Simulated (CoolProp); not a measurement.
A single-stage vapour-compression cycle with the fluid: evaporating at 259.15 K (dew point), condensing at 316.15 K (bubble point), superheat 2 K, subcooling 0 K, compressor efficiency 0.7, no pressure losses. The same conditions are run with several fluids, on thermodynamics alone (safety and materials aside).

Model: reference Helmholtz-energy equation of state of each fluid (R141b: Lemmon 2006; propylene: Lemmon 2013; R1224YDZ: Akasaka 2023; R404A: Lemmon 2003; R227EA: Lemmon 2016; R1234yf: Lemmon 2022), in CoolProp. Blends and air are pseudo-pure fits.

Rank R141b, propylene, R1224YDZ, R404A, R227EA, R1234yf by cooling COP, highest first.

R141b (2.65), R1224YDZ (2.45), propylene (2.30), R1234yf (2.15), R227EA (2.02), R404A (2.00)

```tsv
fluid	pressure ratio	discharge temperature (K)	refrigerating effect (kJ/kg)	volumetric capacity (kJ/m³)
R141b	10.3	352.7	180	140
propylene	4.70	347.8	254	2020
R1224YDZ	9.35	331.4	120	239
R404A	5.25	336.3	95.1	1790
R227EA	6.81	316.1	66.4	613
R1234yf	5.75	326.3	96.5	1040
```

The compression ends wet for: R227EA.
